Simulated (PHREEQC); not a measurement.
PHREEQC input (ion-association model, wateq4f.dat):

```
SOLUTION 1
  temp 5
  units mmol/kgw
  pH 7 charge
  Cl 41.8
  Mn(2) 5.4
  Li 31
  C(4) 12
  N(-3) 12
END
```

Output (species under 1e-08 mol/kgw left out):

```
Initial solution 1.

-----------------------------Solution composition------------------------------

	Elements           Molality       Moles

	C(4)              1.200e-02   1.200e-02
	Cl                4.180e-02   4.180e-02
	Li                3.100e-02   3.100e-02
	Mn(2)             5.400e-03   5.400e-03
	N(-3)             1.200e-02   1.200e-02

----------------------------Description of solution----------------------------

                                       pH  =   7.481      Charge balance
                                       pe  =   4.000
                        Activity of water  =   0.998
                 Ionic strength (mol/kgw)  =   5.388e-02
                       Mass of water (kg)  =   1.000e+00
                 Total alkalinity (eq/kg)  =   1.200e-02
                       Total CO2 (mol/kg)  =   1.200e-02
                       Temperature (°C)  =   5.00
                  Electrical balance (eq)  =  -2.599e-16
 Percent error, 100*(Cat-|An|)/(Cat+|An|)  =  -0.00
                               Iterations  =   8
                                  Total H  = 1.110708e+02
                                  Total O  = 5.554140e+01

----------------------------Distribution of species----------------------------

                                               Log       Log       Log    mole V
   Species          Molality    Activity  Molality  Activity     Gamma  cm³/mol

   OH-             6.904e-08   5.602e-08    -7.161    -7.252    -0.091     (0)
   H+              3.864e-08   3.301e-08    -7.413    -7.481    -0.068      0.00
   H2O             5.551e+01   9.983e-01     1.744    -0.001     0.000     18.02
C(4)          1.200e-02
   HCO3-           9.165e-03   7.597e-03    -2.038    -2.119    -0.081     (0)
   MnHCO3+         1.243e-03   1.026e-03    -2.905    -2.989    -0.083     (0)
   CO2             8.146e-04   8.248e-04    -3.089    -3.084     0.005     (0)
   MnCO3           7.636e-04   7.731e-04    -3.117    -3.112     0.005     (0)
   CO3-2           1.360e-05   6.420e-06    -4.867    -5.192    -0.326     (0)
Cl            4.180e-02
   Cl-             4.154e-02   3.377e-02    -1.382    -1.471    -0.090     (0)
   MnCl+           2.527e-04   2.086e-04    -3.597    -3.681    -0.083     (0)
   MnCl2           3.037e-06   3.075e-06    -5.518    -5.512     0.005     (0)
   MnCl3-          3.464e-08   2.860e-08    -7.460    -7.544    -0.083     (0)
Li            3.100e-02
   Li+             3.100e-02   2.585e-02    -1.509    -1.588    -0.079     (0)
Mn(2)         5.400e-03
   Mn+2            3.137e-03   1.516e-03    -2.503    -2.819    -0.316     (0)
   MnHCO3+         1.243e-03   1.026e-03    -2.905    -2.989    -0.083     (0)
   MnCO3           7.636e-04   7.731e-04    -3.117    -3.112     0.005     (0)
   MnCl+           2.527e-04   2.086e-04    -3.597    -3.681    -0.083     (0)
   MnCl2           3.037e-06   3.075e-06    -5.518    -5.512     0.005     (0)
   MnOH+           2.487e-07   2.053e-07    -6.604    -6.688    -0.083     (0)
   MnCl3-          3.464e-08   2.860e-08    -7.460    -7.544    -0.083     (0)
N(-3)         1.200e-02
   NH4+            1.196e-02   9.834e-03    -1.922    -2.007    -0.085     (0)
   NH3             3.719e-05   3.719e-05    -4.430    -4.430     0.000     (0)

------------------------------Saturation indices-------------------------------

  Phase               SI** log IAP   log K(278 K,   1 atm)

  Birnessite       -8.50     35.10   43.60  MnO2
  CO2(g)           -1.89     -3.08   -1.19  CO2
  H2(g)           -22.96    -26.02   -3.06  H2
  H2O(g)           -2.07     -0.00    2.06  H2O
  Hausmannite      -6.94     59.39   66.33  Mn3O4
  Manganite        -1.72     23.62   25.34  MnOOH
  MnCl2:4H2O       -7.56     -5.77    1.79  MnCl2:4H2O
  NH3(g)           -6.63     -4.43    2.20  NH3
  Nsutite          -7.46     35.10   42.56  MnO2
  O2(g)           -44.55    -47.26   -2.71  O2
  Pyrochroite      -3.06     12.14   15.20  Mn(OH)2
  Pyrolusite       -9.71     35.10   44.81  MnO2
  Rhodochrosite     3.04     -8.01  -11.05  MnCO3
  Rhodochrosite(d)   2.38     -8.01  -10.39  MnCO3

**For a gas, SI = log10(fugacity). Fugacity = pressure * phi / 1 atm.
  For ideal gases, phi = 1.
```

No solid was allowed to form. Saturation is exceeded, for instance for Rhodochrosite; the values hold only as long as no solid forms. Carbamate, which ammonia and carbonate form, is missing from the database. Away from 25 °C the constants follow the database's enthalpies or fits; those with neither stay at their 25 °C values. Rows of some solids may be left out of the saturation table. The pe isn't typed and stays at its default of 4, so the indices of metals, sulfur and redox gases mean little. Solids whose constants lack an enthalpy keep their 25 °C log K in the table.
